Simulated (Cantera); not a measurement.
# Ignition delay

Mixture: 3.49 % C₂H₄, 13.8 % O₂, 82.7 % N₂, at 5.00 bar, adiabatic and at constant volume. Ignition delay is the time to a rise of 400 K.

Detailed kinetics in Cantera: GRI-Mech 3.0 (53 species, 325 reactions). GRI-Mech 3.0 was tuned for natural gas; its chemistry of ethylene as a main component is partial and can be far from experiment. Where the delays flatten at high temperature, the 400 K rule measures the pace of heat release, not the induction time.

| T0 (K) | delay (ms) |
|---|---|
| 1148 | 3.65 |
| 1198 | 0.928 |
| 1248 | 0.265 |
| 1298 | 0.0850 |
| 1348 | 0.0381 |
| 1398 | 0.0227 |
| 1448 | 0.0155 |
| 1498 | 0.0115 |
| 1548 | 0.00895 |
| 1598 | 0.00720 |

```yaml
apparent activation energy between 1498 and 1598 K: 93 kJ/mol
```
